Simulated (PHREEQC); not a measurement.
PHREEQC input (ion-association model, wateq4f.dat):

```
SOLUTION_MASTER_SPECIES
  Amm  AmmH+  0  AmmH  17.031  # ammonia with no redox link, constants of NH4+
SOLUTION_SPECIES
  PO4-3 + 3H+ = H3PO4  # constants of phreeqc.dat
    -log_k 21.721
    -delta_h -10.1 kJ
  AmmH+ = AmmH+
    -log_k 0
  AmmH+ = Amm + H+
    -log_k -9.252
    -delta_h 12.48 kcal
    -analytic 0.6322 -0.001225 -2835.76
    -gamma 2.5 0.0
  AmmH+ + SO4-2 = AmmHSO4-
    -log_k 1.11
    -gamma 5.0 0.0
PHASES
  Amm(g)
    Amm = Amm
    -log_k 1.770
    -delta_h -8.170 kcal
EXCHANGE_SPECIES
  AmmH+ + X- = AmmHX
    -log_k 0.6
SOLUTION 1
  temp 20
  units mmol/kgw
  pH 7 charge
  As(3) 1.1
  Na 1.1
  Cl 32.79
  Ca 16
SOLUTION 2
  temp 20
  units mmol/kgw
  pH 7 charge
  P 34
  Na 102
  F 4.1
  Amm 4.1
END
SELECTED_OUTPUT 1
  -reset false
  -pH true
  -pe true
  -ionic_strength true
  -water true
  -totals Amm As Ca Cl F Na P As(3) As(5)
  -molalities H+ H3AsO4 Ca+2 Cl- F- Na+ PO4-3 HPO4-2 H2PO4- NaHPO4-
    CaHPO4 CaOH+ O2 CaPO4- CaH2PO4+ OH- CaF+ HF HF2- H2AsO3-
    HAsO3-2 AsO3-3 H4AsO3+ H2AsO4- HAsO4-2 AsO4-3 H3AsO3 H2F2 NaF AmmH+
    Amm H3PO4
  -equilibrium_phases Fluorite Portlandite Hydroxyapatite Fluorapatite Arsenolite Halite
PRINT
  -reset false
MIX 1
  1 1
  2 0
EQUILIBRIUM_PHASES 1
  Fluorite 0 0
  Portlandite 0 0
  Hydroxyapatite 0 0
  Fluorapatite 0 0
  Arsenolite 0 0
  Halite 0 0
END
# ... the last block is repeated for the other 10 points of share of solution B
```

Selected output (columns that matter, 11 of 11 rows; share of solution B added in front):

```
share of solution B	pH	mu	Amm	As	Ca	Cl	F	Na	P	m_H+	m_Ca+2	m_Cl-	Hydroxyapatite	Fluorapatite
0	8.7265	0.049098	0	0.0011	0.016	0.03279	0	0.0011	0	2.194e-09	0.015999	0.03279	0	0
0.1	6.0055	0.038754	0.00041	0.00099	0.0090749	0.029511	5.2895e-09	0.01119	0.00020496	1.1416e-06	0.0090404	0.029511	0.00065502	0.00040999
0.2	6.2007	0.029241	0.00081999	0.00087999	0.0023901	0.026232	7.9588e-09	0.02128	0.00055407	7.1905e-07	0.0023535	0.026232	0.001262	0.00081999
0.3	10.683	0.035007	0.00123	0.00076998	3.4971e-06	0.022953	0.00024327	0.031369	0.003482	2.3862e-11	6.4832e-08	0.022953	0.0012526	0.00098673
0.4	11.439	0.05233	0.00164	0.00066	6.0448e-06	0.019674	0.0014331	0.04146	0.0078437	4.271e-12	1.3289e-08	0.019674	0.0017119	0.00020689
0.5	11.662	0.071533	0.00205	0.00055001	7.3206e-06	0.016395	0.00205	0.051551	0.012205	2.5951e-12	8.6477e-09	0.016395	0.0015985	0
0.6	11.782	0.0917	0.0024601	0.00044001	8.1367e-06	0.013116	0.0024601	0.061641	0.016565	1.9892e-12	7.0656e-09	0.013116	0.0012784	0
0.7	11.858	0.11236	0.0028701	0.00033001	8.7192e-06	0.0098372	0.0028701	0.071731	0.020926	1.687e-12	6.323e-09	0.0098372	0.00095826	0
0.8	11.912	0.13334	0.00328	0.00022	9.1662e-06	0.0065581	0.00328	0.081821	0.025286	1.5032e-12	5.9035e-09	0.0065581	0.00063817	0
0.9	11.953	0.15457	0.00369	0.00011	9.5258e-06	0.003279	0.00369	0.091911	0.029646	1.3781e-12	5.6395e-09	0.003279	0.00031809	0
1	11.985	0.17598	0.0041	0	0	0	0.0041	0.102	0.034	1.2866e-12	0	0	0	0
```

H3PO4, which wateq4f.dat lacks, is added to it with the constant of phreeqc.dat.
